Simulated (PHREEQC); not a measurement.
PHREEQC input (ion-association model, wateq4f.dat):

```
SOLUTION 1
  temp 25
  units mmol/kgw
  pH 7 charge
  S(6) 31.22
  Zn 0.32
  Ni 3.9
END
```

Output (species under 1e-12 mol/kgw left out):

```
Initial solution 1.

-----------------------------Solution composition------------------------------

	Elements           Molality       Moles

	Ni                3.900e-03   3.900e-03
	S(6)              3.122e-02   3.122e-02
	Zn                3.200e-04   3.200e-04

----------------------------Description of solution----------------------------

                                       pH  =   1.520      Charge balance
                                       pe  =   4.000
                        Activity of water  =   0.999
                 Ionic strength (mol/kgw)  =   5.575e-02
                       Mass of water (kg)  =   1.000e+00
                 Total alkalinity (eq/kg)  =  -5.400e-02
                       Temperature (°C)  =  25.00
                  Electrical balance (eq)  =   1.179e-14
 Percent error, 100*(Cat-|An|)/(Cat+|An|)  =   0.00
                               Iterations  =   9
                                  Total H  = 1.110664e+02
                                  Total O  = 5.563110e+01

----------------------------Distribution of species----------------------------

                                               Log       Log       Log    mole V
   Species          Molality    Activity  Molality  Activity     Gamma  cm³/mol

   H+              3.554e-02   3.019e-02    -1.449    -1.520    -0.071      0.00
   H2O             5.551e+01   9.988e-01     1.744    -0.001     0.000     18.07
Ni            3.900e-03
   Ni+2            2.718e-03   1.199e-03    -2.566    -2.921    -0.356     (0)
   NiSO4           1.181e-03   1.197e-03    -2.928    -2.922     0.006     (0)
   Ni(SO4)2-2      7.463e-07   3.291e-07    -6.127    -6.483    -0.356     (0)
   NiOH+           6.718e-12   5.474e-12   -11.173   -11.262    -0.089     (0)
S(6)          3.122e-02
   HSO4-           1.846e-02   1.503e-02    -1.734    -1.823    -0.089     (0)
   SO4-2           1.145e-02   5.121e-03    -1.941    -2.291    -0.349     (0)
   NiSO4           1.181e-03   1.197e-03    -2.928    -2.922     0.006     (0)
   ZnSO4           1.106e-04   1.120e-04    -3.956    -3.951     0.006     (0)
   Zn(SO4)2-2      1.057e-05   4.662e-06    -4.976    -5.331    -0.356     (0)
   Ni(SO4)2-2      7.463e-07   3.291e-07    -6.127    -6.483    -0.356     (0)
Zn            3.200e-04
   Zn+2            1.989e-04   9.329e-05    -3.701    -4.030    -0.329     (0)
   ZnSO4           1.106e-04   1.120e-04    -3.956    -3.951     0.006     (0)
   Zn(SO4)2-2      1.057e-05   4.662e-06    -4.976    -5.331    -0.356     (0)
   ZnOH+           4.153e-12   3.385e-12   -11.382   -11.470    -0.089     (0)

------------------------------Saturation indices-------------------------------

  Phase               SI** log IAP   log K(298 K,   1 atm)

  Bianchite        -4.56     -6.32   -1.76  ZnSO4:6H2O
  Bunsenite       -12.33      0.12   12.45  NiO
  Goslarite        -4.36     -6.32   -1.96  ZnSO4:7H2O
  H2(g)           -11.04    -14.19   -3.15  H2
  H2O(g)           -1.51     -0.00    1.51  H2O
  Morenosite       -2.86     -5.22   -2.36  NiSO4:7H2O
  Ni(OH)2         -10.68      0.12   10.80  Ni(OH)2
  Ni4(OH)6SO4     -36.86     -4.86   32.00  Ni4(OH)6SO4
  O2(g)           -61.11    -64.00   -2.89  O2
  Retgersite       -3.18     -5.22   -2.04  NiSO4:6H2O
  Zincite(c)      -12.13     -0.99   11.14  ZnO
  Zincosite        -9.33     -6.32    3.01  ZnSO4
  Zn(OH)2-a       -13.44     -0.99   12.45  Zn(OH)2
  Zn(OH)2-b       -12.74     -0.99   11.75  Zn(OH)2
  Zn(OH)2-c       -13.19     -0.99   12.20  Zn(OH)2
  Zn(OH)2-e       -12.49     -0.99   11.50  Zn(OH)2
  Zn(OH)2-g       -12.70     -0.99   11.71  Zn(OH)2
  Zn2(OH)2SO4     -14.81     -7.31    7.50  Zn2(OH)2SO4
  Zn3O(SO4)2      -32.65    -13.63   19.02  ZnO:2ZnSO4
  Zn4(OH)6SO4     -37.69     -9.29   28.40  Zn4(OH)6SO4
  ZnMetal         -37.79    -12.03   25.76  Zn
  ZnO(a)          -12.30     -0.99   11.31  ZnO
  ZnSO4:H2O        -5.75     -6.32   -0.57  ZnSO4:H2O

**For a gas, SI = log10(fugacity). Fugacity = pressure * phi / 1 atm.
  For ideal gases, phi = 1.
```

This is a speciation only: nothing precipitates in the calculation. Rows of some solids may be left out of the saturation table. The pe isn't typed and stays at its default of 4, so the indices of metals, sulfur and redox gases mean little.
